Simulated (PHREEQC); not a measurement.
PHREEQC input (ion-association model, wateq4f.dat):

```
SOLUTION 1
  temp 25
  units mol/kgw
  pH 7 charge
  S(-2) 0.13
  Na 0.13
  Cl 0.00064
  Zn 0.00011
END
```

Output (species under 1e-12 mol/kgw left out):

```
Initial solution 1.

-----------------------------Solution composition------------------------------

	Elements           Molality       Moles

	Cl                6.400e-04   6.400e-04
	Na                1.300e-01   1.300e-01
	S(-2)             1.300e-01   1.300e-01
	Zn                1.100e-04   1.100e-04

----------------------------Description of solution----------------------------

                                       pH  =   9.214      Charge balance
                                       pe  =   4.000
                        Activity of water  =   0.996
                 Ionic strength (mol/kgw)  =   1.301e-01
                       Mass of water (kg)  =   1.000e+00
                 Total alkalinity (eq/kg)  =   1.296e-01
                       Temperature (°C)  =  25.00
                  Electrical balance (eq)  =  -1.951e-14
 Percent error, 100*(Cat-|An|)/(Cat+|An|)  =  -0.00
                               Iterations  =   9
                                  Total H  = 1.111429e+02
                                  Total O  = 5.550624e+01

----------------------------Distribution of species----------------------------

                                               Log       Log       Log    mole V
   Species          Molality    Activity  Molality  Activity     Gamma  cm³/mol

   OH-             2.199e-05   1.630e-05    -4.658    -4.788    -0.130     (0)
   H+              7.506e-10   6.115e-10    -9.125    -9.214    -0.089      0.00
   H2O             5.551e+01   9.956e-01     1.744    -0.002     0.000     18.07
Cl            6.400e-04
   Cl-             6.400e-04   4.766e-04    -3.194    -3.322    -0.128     (0)
Na            1.300e-01
   Na+             1.300e-01   9.975e-02    -0.886    -1.001    -0.115     (0)
S(-2)         1.300e-01
   HS-             1.292e-01   9.574e-02    -0.889    -1.019    -0.130     (0)
   H2S             4.968e-04   5.119e-04    -3.304    -3.291     0.013     (0)
   Zn(HS)3-        7.153e-05   5.485e-05    -4.146    -4.261    -0.115     (0)
   S-2             5.480e-05   1.891e-05    -4.261    -4.723    -0.462     (0)
   Zn(HS)2         3.847e-05   3.964e-05    -4.415    -4.402     0.013     (0)
Zn            1.100e-04
   Zn(HS)3-        7.153e-05   5.485e-05    -4.146    -4.261    -0.115     (0)
   Zn(HS)2         3.847e-05   3.964e-05    -4.415    -4.402     0.013     (0)

------------------------------Saturation indices-------------------------------

  Phase               SI** log IAP   log K(298 K,   1 atm)

  H2(g)           -26.43    -29.58   -3.15  H2
  H2O(g)           -1.51     -0.00    1.51  H2O
  H2S(g)           -2.29     -3.29   -1.00  H2S
  Halite           -5.90     -4.32    1.58  NaCl
  O2(g)           -30.34    -33.23   -2.89  O2
  Sphalerite        2.51     -9.11  -11.62  ZnS
  Sulfur           18.30      3.28  -15.03  S
  Wurtzite          0.57     -9.11   -9.68  ZnS
  Zincite(c)      -10.02      1.12   11.14  ZnO
  Zn(OH)2-a       -11.33      1.12   12.45  Zn(OH)2
  Zn(OH)2-b       -10.63      1.12   11.75  Zn(OH)2
  Zn(OH)2-c       -11.08      1.12   12.20  Zn(OH)2
  Zn(OH)2-e       -10.38      1.12   11.50  Zn(OH)2
  Zn(OH)2-g       -10.59      1.12   11.71  Zn(OH)2
  Zn2(OH)3Cl      -25.50    -10.30   15.20  Zn2(OH)3Cl
  Zn5(OH)8Cl2     -57.97    -19.47   38.50  Zn5(OH)8Cl2
  ZnCl2           -30.98    -23.95    7.03  ZnCl2
  ZnMetal         -51.06    -25.30   25.76  Zn
  ZnO(a)          -10.19      1.12   11.31  ZnO
  ZnS(a)           -0.06     -9.11   -9.05  ZnS

**For a gas, SI = log10(fugacity). Fugacity = pressure * phi / 1 atm.
  For ideal gases, phi = 1.
```

No solid was allowed to form. Saturation is exceeded, for instance for Sphalerite (slow to form); the values hold only as long as no solid forms. The polysulfide entries of wateq4f.dat were taken out for this run. Rows of some solids may be left out of the saturation table. The pe isn't typed and stays at its default of 4, so the indices of metals, sulfur and redox gases mean little.
